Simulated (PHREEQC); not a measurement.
Arsenic or selenium liquor

Make-up at 25 °C: 0.0026 mol H3AsO4, 0.0057 mol NaOH and 0.0036 mol FeCl3 per kg of water. Closed to the air; pH follows from the charge balance.

Computed with PHREEQC (ion-association model, wateq4f.dat).

Q: Give the saturation index SI = log(IAP/K) of Halite (NaCl), Fe(OH)3(a) (Fe(OH)3), Hematite (Fe2O3), Goethite (FeOOH), Scorodite (FeAsO4:2H2O), before anything precipitates. Which could form?

A: Halite -5.91; Fe(OH)3(a) +0.75; Hematite +15.30; Goethite +6.65; Scorodite +1.18. Supersaturated: Fe(OH)3(a), Hematite, Goethite, Scorodite. (pH 3.21.)

The database's scorodite may be far more soluble than the real mineral, and it has no iron arsenate complexes; the constant wasn't checked at its source.
